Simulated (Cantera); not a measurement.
A perfectly stirred reactor is fed with 5.49 % C2H6, 19.8 % O2, 74.7 % N2, at 1.01 bar; it is adiabatic with a 823 K inlet, and is followed from long to short residence time, starting on the burning branch (τ in s: 0.28, 0.095, 0.032, 0.011, 0.0035, 0.0012, 0.00039, 0.00013, 4.4e-05, 1.5e-05, 4.9e-06).

Detailed kinetics in Cantera: GRI-Mech 3.0 (53 species, 325 reactions).

Predict: blow-out, bracketed by the residence times tried; x(C2H6) at τ = 0.280 s; x(O2) at τ = 0.280 s; x(O) at τ = 0.280 s; x(CO) at τ = 0.280 s; x(OH) at τ = 0.280 s; x(C2H6) at τ = 1.20 ms; x(O2) at τ = 1.20 ms; x(O) at τ = 1.20 ms; x(CO) at τ = 1.20 ms; x(OH) at τ = 1.20 ms.


- blow-out, bracketed by the residence times tried: burning at 44.0 µs, out at 15.0 µs
- x(C2H6) at τ = 0.280 s: 2.53e-8
- x(O2) at τ = 0.280 s: 0.0150
- x(O) at τ = 0.280 s: 0.00161
- x(CO) at τ = 0.280 s: 0.0223
- x(OH) at τ = 0.280 s: 0.00845
- x(C2H6) at τ = 1.20 ms: 5.56e-6
- x(O2) at τ = 1.20 ms: 0.0239
- x(O) at τ = 1.20 ms: 0.00438
- x(CO) at τ = 1.20 ms: 0.0332
- x(OH) at τ = 1.20 ms: 0.0119
